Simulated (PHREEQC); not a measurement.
0.27 g of hydrous ferric oxide (600 m²/g; 0.2 weak and 0.005 strong sites per Fe, Dzombak-Morel constants, diffuse double layer) in 1 kg of water with 0.005 mol/kgw of an inert sodium salt and 0.00052 mol/kgw NaH2PO4, 0.00087 mol/kgw NaAsO2 and 5.1e-06 mol/kgw NiCl2, at 25 °C; the pH is set by adding NaOH or the inert anion's acid. The system is closed to oxygen. The system is closed to CO2. No solid was allowed to form.

Base run: PHREEQC, ion-association model, wateq4f.dat. Each further column changes one thing. The table gives P sorbed (%).

```json
[
 {"pH": "3", "base": "98.5", "no electrostatic term (-no_edl)": "80.7", "background salt from 0.005 to 0.0005 mol/kgw": "98.8", "oxide from 0.27 to 1.4 g/kgw": "100.0"},
 {"pH": "3.75", "base": "95.8", "no electrostatic term (-no_edl)": "81.4", "background salt from 0.005 to 0.0005 mol/kgw": "96.2", "oxide from 0.27 to 1.4 g/kgw": "100.0"},
 {"pH": "4.5", "base": "88.4", "no electrostatic term (-no_edl)": "79.4", "background salt from 0.005 to 0.0005 mol/kgw": "88.9", "oxide from 0.27 to 1.4 g/kgw": "100.0"},
 {"pH": "4.88", "base": "82.1", "no electrostatic term (-no_edl)": "76.6", "background salt from 0.005 to 0.0005 mol/kgw": "82.6", "oxide from 0.27 to 1.4 g/kgw": "100.0"},
 {"pH": "5.62", "base": "64.5", "no electrostatic term (-no_edl)": "67.5", "background salt from 0.005 to 0.0005 mol/kgw": "64.9", "oxide from 0.27 to 1.4 g/kgw": "100.0"},
 {"pH": "6.38", "base": "41.5", "no electrostatic term (-no_edl)": "58.3", "background salt from 0.005 to 0.0005 mol/kgw": "41.7", "oxide from 0.27 to 1.4 g/kgw": "100.0"},
 {"pH": "7.12", "base": "20.7", "no electrostatic term (-no_edl)": "50.6", "background salt from 0.005 to 0.0005 mol/kgw": "20.6", "oxide from 0.27 to 1.4 g/kgw": "99.9"},
 {"pH": "7.5", "base": "13.2", "no electrostatic term (-no_edl)": "46.2", "background salt from 0.005 to 0.0005 mol/kgw": "12.9", "oxide from 0.27 to 1.4 g/kgw": "99.6"},
 {"pH": "8.25", "base": "5.6", "no electrostatic term (-no_edl)": "41.3", "background salt from 0.005 to 0.0005 mol/kgw": "5.1", "oxide from 0.27 to 1.4 g/kgw": "94.0"},
 {"pH": "9", "base": "3.3", "no electrostatic term (-no_edl)": "45.6", "background salt from 0.005 to 0.0005 mol/kgw": "2.7", "oxide from 0.27 to 1.4 g/kgw": "62.0"}
]
```

H3PO4, which wateq4f.dat lacks, is added to it with the constant of phreeqc.dat. The database has no phosphate complexes of Ni. The oxide is taken as insoluble; below pH 4 it would dissolve.
